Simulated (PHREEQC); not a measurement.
Part of a PHREEQC output (ion-association model, phreeqc.dat) (species under 1e-09 mol/kgw left out):

```
Initial solution 1.

-----------------------------Solution composition------------------------------

	Elements           Molality       Moles

	Na                7.030e-02   7.030e-02
	P                 6.600e-02   6.600e-02

----------------------------Description of solution----------------------------

                                       pH  =   5.633      Charge balance
                                       pe  =   4.000
    Specific Conductance (µS/cm,  65°C)  = 10047
                        Density (g/cm³)  =   0.98643
                               Volume (L)  =   1.02188
                        Activity of water  =   0.998
                 Ionic strength (mol/kgw)  =   7.420e-02
                       Mass of water (kg)  =   1.000e+00
                 Total alkalinity (eq/kg)  =   4.300e-03
                       Temperature (°C)  =  65.00
                  Electrical balance (eq)  =  -8.367e-14
 Percent error, 100*(Cat-|An|)/(Cat+|An|)  =  -0.00
                               Iterations  =   8
                                  Total H  = 1.111401e+02
                                  Total O  = 5.577022e+01

----------------------------Distribution of species----------------------------

                                               Log       Log       Log    mole V
   Species          Molality    Activity  Molality  Activity     Gamma  cm³/mol

   H+              2.814e-06   2.327e-06    -5.551    -5.633    -0.083      0.00
   OH-             7.004e-08   5.388e-08    -7.155    -7.269    -0.114     -3.67
   H2O             5.551e+01   9.977e-01     1.744    -0.001     0.000     18.37
Na            7.030e-02
   Na+             7.008e-02   5.523e-02    -1.154    -1.258    -0.103      0.14
   NaHPO4-         2.158e-04   1.712e-04    -3.666    -3.767    -0.101     40.80
P             6.600e-02
   H2PO4-          6.165e-02   4.889e-02    -1.210    -1.311    -0.101     32.44
   HPO4-2          4.112e-03   1.590e-03    -2.386    -2.799    -0.413      5.57
   NaHPO4-         2.158e-04   1.712e-04    -3.666    -3.767    -0.101     40.80
   H3PO4           2.507e-05   2.551e-05    -4.601    -4.593     0.007     48.79
   PO4-3           6.101e-09   6.231e-10    -8.215    -9.205    -0.991    -25.38

------------------------------Saturation indices-------------------------------

  Phase               SI** log IAP   log K(338 K,   1 atm)

  H2(g)           -19.43    -22.57   -3.14  H2
  H2O(g)           -0.61     -0.00    0.61  H2O
  O2(g)           -32.78    -35.86   -3.08  O2

**For a gas, SI = log10(fugacity). Fugacity = pressure * phi / 1 atm.
  For ideal gases, phi = 1.
```

### Question
What share of the P does its main species hold, and what mean charge does dissolved P carry?

### Answer
H2PO4- holds 93 % of the P; over all its species the charge per P is -1.06.

Precipitation was switched off in this run. Species that the database lacks are ignored. Away from 25 °C the constants follow the database's enthalpies or fits; those with neither stay at their 25 °C values. Rows of some solids may be left out of the saturation table. The pe isn't typed and stays at its default of 4, so the indices of metals, sulfur and redox gases mean little. Solids whose constants lack an enthalpy keep their 25 °C log K in the table.
